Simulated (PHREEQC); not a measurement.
Part of a PHREEQC output (ion-association model, phreeqc.dat) (species under 1e-09 mol/kgw left out):

```
Initial solution 1.

-----------------------------Solution composition------------------------------

	Elements           Molality       Moles

	Br                1.128e-03   1.128e-03
	C(4)              3.441e-03   3.441e-03  Equilibrium with CO2(g)
	Li                1.100e-03   1.100e-03
	N(-3)             2.800e-05   2.800e-05

----------------------------Description of solution----------------------------

                                       pH  =   4.410      Charge balance
                                       pe  =   4.000
    Specific Conductance (µS/cm,  25°C)  = 141
                        Density (g/cm³)  =   0.99715
                               Volume (L)  =   1.00311
                        Activity of water  =   1.000
                 Ionic strength (mol/kgw)  =   1.168e-03
                       Mass of water (kg)  =   1.000e+00
                 Total alkalinity (eq/kg)  =  -5.875e-15
                       Total CO2 (mol/kg)  =   3.441e-03
                       Temperature (°C)  =  25.00
                  Electrical balance (eq)  =   5.875e-15
 Percent error, 100*(Cat-|An|)/(Cat+|An|)  =   0.00
                               Iterations  =   6
                                  Total H  = 1.110126e+02
                                  Total O  = 5.551314e+01

----------------------------Distribution of species----------------------------

                                               Log       Log       Log    mole V
   Species          Molality    Activity  Molality  Activity     Gamma  cm³/mol

   H+              4.036e-05   3.892e-05    -4.394    -4.410    -0.016      0.00
   H2O             5.551e+01   9.999e-01     1.744    -0.000     0.000     18.07
Br            1.128e-03
   Br-             1.128e-03   1.085e-03    -2.948    -2.965    -0.017     24.56
C(4)          3.441e-03
   CO2             3.400e-03   3.401e-03    -2.469    -2.468     0.000     34.43
   HCO3-           4.036e-05   3.886e-05    -4.394    -4.410    -0.016     24.69
   (CO2)2          2.122e-07   2.123e-07    -6.673    -6.673     0.000     68.87
Li            1.100e-03
   Li+             1.100e-03   1.059e-03    -2.959    -2.975    -0.016     -1.41
N(-3)         2.800e-05
   NH4+            2.800e-05   2.693e-05    -4.553    -4.570    -0.017     17.97

------------------------------Saturation indices-------------------------------

  Phase               SI** log IAP   log K(298 K,   1 atm)

  CO2(g)           -1.00     -2.47   -1.47  CO2	 Pressure   0.1 atm, phi 0.999
  H2(g)           -16.87    -19.97   -3.10  H2
  H2O(g)           -1.50     -0.00    1.50  H2O
  NH3(g)          -11.20     -9.40    1.80  NH3
  O2(g)           -49.55    -52.44   -2.89  O2

**For a gas, SI = log10(fugacity). Fugacity = pressure * phi / 1 atm.
  For ideal gases, phi = 1.
```

Task: What share of the C does its main species hold, and what mean charge does dissolved C carry?

Result: CO2 holds 99 % of the C; over all its species the charge per C is -0.01.

Precipitation was switched off in this run. Rows of some solids may be left out of the saturation table. The pe isn't typed and stays at its default of 4, so the indices of metals, sulfur and redox gases mean little.
